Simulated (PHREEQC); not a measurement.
Make-up at 25 °C: 0.0026 mol/kgw NaOH, 0.15 mol/kgw BaCl2 and 0.00018 mol/kgw KBr. Closed to the air; pH follows from the charge balance.

Model: ion-association model, phreeqc.dat, run in PHREEQC.

**Question.** Give the saturation index SI = log(IAP/K) of Sylvite (KCl), Halite (NaCl), before anything precipitates. Which could form?

**Answer.** Sylvite -5.54; Halite -5.00. All of them are undersaturated. (pH 11.18.)
